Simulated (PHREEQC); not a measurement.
0.024 g of hydrous ferric oxide (600 m²/g; 0.2 weak and 0.005 strong sites per Fe, Dzombak-Morel constants, diffuse double layer) in 1 kg of water with 0.3 mol/kgw of an inert sodium salt and 0.00019 mmol/kgw CuSO4, 0.005 mmol/kgw NiCl2 and 0.11 mmol/kgw SrCl2, at 25 °C; the pH is set by adding NaOH or the inert anion's acid. Oxygen is held at 0.21 atm. The system is closed to CO2. Precipitation was switched off in this run.

Model: ion-association model, wateq4f.dat, run in PHREEQC.

### Question
Predict S sorbed (%), Cu sorbed (%), Ni sorbed (%) at pH = 3, 9.

### Answer
```
pH  S sorbed (%)  Cu sorbed (%)  Ni sorbed (%)
--  ------------  -------------  -------------
3           34.2            0.0            0.0
9            0.0           95.5           99.0
```

Along this series the solution becomes supersaturated in solids that the run did not let form, among them Ni(OH)2. The database's constant for dissolved Cu(OH)2 is higher than later reviews accept. The oxide is taken as insoluble; below pH 4 it would dissolve.
